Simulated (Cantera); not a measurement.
A Cantera script and what it prints.

```python
import numpy as np
import cantera as ct

gas_names = """
    H HNO HNO2 HNO3 HO2 H2 H2O H2O2 N NH NH2 NH3 NH2OH NO NO2 NO3 N2 N2H2 N2H4 N2O O OH O2 O3 Si SiH
    SiH2 SiH3 SiH4 SiN SiO SiO2 Si2 Si2N Si3
""".split()
cond_names = """
    H2O(s) H2O(L) Si(cr) Si(L) SiO2(Lqz) SiO2(hqz) SiO2(L) Si2N2O(s) Si3N4(a)
""".split()


# ... load() reads the species with a 1 bar reference pressure and builds the phases ...
atoms = {
    'Si2H6': {'Si': 2, 'H': 6},
    'NO': {'N': 1, 'O': 1},
    'H2': {'H': 2},
    'O3': {'O': 3},
}
top_T = {'Si2N2O(s)': 2100, 'Si3N4(a)': 2400}  # K; cautious upper limits of use, not melting points


# ... equilibrate(T, P, feed) seeds the gas with the atoms and calls Mixture.equilibrate('TP', solver="vcs", rtol=1e-11, max_steps=5000) ...
results = []
P = 100000  # Pa
for T in [1023, 1123, 1223, 1323, 1423, 1523, 1623, 1723, 1823, 1923]:
    for m in [0.066, 0.11, 0.19, 0.31, 0.53, 0.89, 1.5, 2.5]:
        feed = {'Si2H6': 1, 'NO': 0.22, 'H2': 4.7, 'O3': m}  # mol
        mix = equilibrate(T, P, feed)
        results.append((T, P, feed, dict(zip(mix.species_names, mix.species_moles))))

for T, P, feed, n in results:
    print(f"{T:7g} {feed['O3']:10.4g}  " + (" + ".join(c for c in cond_names if n.get(c, 0) > 1e-12) or "gas only"))
```

Result:

```
   1023      0.066  Si(cr) + SiO2(hqz) + Si2N2O(s)
   1023       0.11  Si(cr) + SiO2(hqz) + Si2N2O(s)
   1023       0.19  Si(cr) + SiO2(hqz) + Si2N2O(s)
   1023       0.31  Si(cr) + SiO2(hqz) + Si2N2O(s)
   1023       0.53  Si(cr) + SiO2(hqz) + Si2N2O(s)
   1023       0.89  Si(cr) + SiO2(hqz) + Si2N2O(s)
   1023        1.5  SiO2(hqz)
   1023        2.5  SiO2(hqz)
   1123      0.066  Si(cr) + SiO2(hqz) + Si2N2O(s)
   1123       0.11  Si(cr) + SiO2(hqz) + Si2N2O(s)
   1123       0.19  Si(cr) + SiO2(hqz) + Si2N2O(s)
   1123       0.31  Si(cr) + SiO2(hqz) + Si2N2O(s)
   1123       0.53  Si(cr) + SiO2(hqz) + Si2N2O(s)
   1123       0.89  Si(cr) + SiO2(hqz) + Si2N2O(s)
   1123        1.5  SiO2(hqz)
   1123        2.5  SiO2(hqz)
   1223      0.066  Si(cr) + SiO2(hqz) + Si2N2O(s)
   1223       0.11  Si(cr) + SiO2(hqz) + Si2N2O(s)
   1223       0.19  Si(cr) + SiO2(hqz) + Si2N2O(s)
   1223       0.31  Si(cr) + SiO2(hqz) + Si2N2O(s)
   1223       0.53  Si(cr) + SiO2(hqz) + Si2N2O(s)
   1223       0.89  Si(cr) + SiO2(hqz) + Si2N2O(s)
   1223        1.5  SiO2(hqz)
   1223        2.5  SiO2(hqz)
   1323      0.066  Si(cr) + SiO2(hqz) + Si2N2O(s)
   1323       0.11  Si(cr) + SiO2(hqz) + Si2N2O(s)
   1323       0.19  Si(cr) + SiO2(hqz) + Si2N2O(s)
   1323       0.31  Si(cr) + SiO2(hqz) + Si2N2O(s)
   1323       0.53  Si(cr) + SiO2(hqz) + Si2N2O(s)
   1323       0.89  Si(cr) + SiO2(hqz) + Si2N2O(s)
   1323        1.5  SiO2(hqz)
   1323        2.5  SiO2(hqz)
   1423      0.066  Si(cr) + SiO2(hqz) + Si2N2O(s)
   1423       0.11  Si(cr) + SiO2(hqz) + Si2N2O(s)
   1423       0.19  Si(cr) + SiO2(hqz) + Si2N2O(s)
   1423       0.31  Si(cr) + SiO2(hqz) + Si2N2O(s)
   1423       0.53  Si(cr) + SiO2(hqz) + Si2N2O(s)
   1423       0.89  Si(cr) + SiO2(hqz) + Si2N2O(s)
   1423        1.5  SiO2(hqz)
   1423        2.5  SiO2(hqz)
   1523      0.066  Si(cr) + SiO2(hqz) + Si2N2O(s)
   1523       0.11  Si(cr) + SiO2(hqz) + Si2N2O(s)
   1523       0.19  Si(cr) + SiO2(hqz) + Si2N2O(s)
   1523       0.31  Si(cr) + SiO2(hqz) + Si2N2O(s)
   1523       0.53  Si(cr) + SiO2(hqz) + Si2N2O(s)
   1523       0.89  Si(cr) + SiO2(hqz) + Si2N2O(s)
   1523        1.5  SiO2(hqz)
   1523        2.5  SiO2(hqz)
   1623      0.066  Si(cr) + SiO2(hqz) + Si2N2O(s)
   1623       0.11  Si(cr) + SiO2(hqz) + Si2N2O(s)
   1623       0.19  Si(cr) + SiO2(hqz) + Si2N2O(s)
   1623       0.31  Si(cr) + SiO2(hqz) + Si2N2O(s)
   1623       0.53  Si(cr) + SiO2(hqz) + Si2N2O(s)
   1623       0.89  Si(cr) + SiO2(hqz) + Si2N2O(s)
   1623        1.5  SiO2(hqz)
   1623        2.5  SiO2(hqz)
   1723      0.066  Si(L) + SiO2(L) + Si2N2O(s)
   1723       0.11  Si(L) + SiO2(L) + Si2N2O(s)
   1723       0.19  Si(L) + SiO2(L) + Si2N2O(s)
   1723       0.31  Si(L) + SiO2(L) + Si2N2O(s)
   1723       0.53  Si(L) + SiO2(L) + Si2N2O(s)
   1723       0.89  Si(L) + SiO2(L) + Si2N2O(s)
   1723        1.5  SiO2(L)
   1723        2.5  SiO2(L)
   1823      0.066  Si(L) + Si2N2O(s)
   1823       0.11  Si(L) + Si2N2O(s)
   1823       0.19  Si(L) + SiO2(L) + Si2N2O(s)
   1823       0.31  Si(L) + SiO2(L) + Si2N2O(s)
   1823       0.53  Si(L) + SiO2(L) + Si2N2O(s)
   1823       0.89  Si(L) + SiO2(L) + Si2N2O(s)
   1823        1.5  SiO2(L)
   1823        2.5  SiO2(L)
   1923      0.066  Si(L) + Si2N2O(s)
   1923       0.11  Si(L) + Si2N2O(s)
   1923       0.19  Si(L) + Si2N2O(s)
   1923       0.31  Si(L) + Si2N2O(s)
   1923       0.53  Si(L) + SiO2(L) + Si2N2O(s)
   1923       0.89  SiO2(L) + Si2N2O(s)
   1923        1.5  SiO2(L)
   1923        2.5  SiO2(L)
```

These are equilibrium values from Cantera (NASA tables, ideal gas, pure condensed phases), not measurements of a reactor. The feed counts by its element totals alone. Each liquid is taken as pure. Mutual solubility and eutectic melting of coexisting phases are not modelled. The tables hold silica as quartz up to 1696 K and as liquid above; real silica turns to tridymite and cristobalite and melts near 1996 K.
